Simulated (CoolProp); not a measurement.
Diethyl ether at 330.67 K and 0.0127 MPa is compressed adiabatically to 0.0465 MPa with isentropic efficiency 0.6. Each further row changes one setting.

Model: reference Helmholtz-energy equation of state, Thol 2014, in CoolProp.

```csv
case,work (kJ/kg),final temperature (K),final density (kg/m³)
as stated,83.1,377.1,1.11
efficiency 1,49.9,359.3,1.17
efficiency 0.65,76.7,373.7,1.12
```
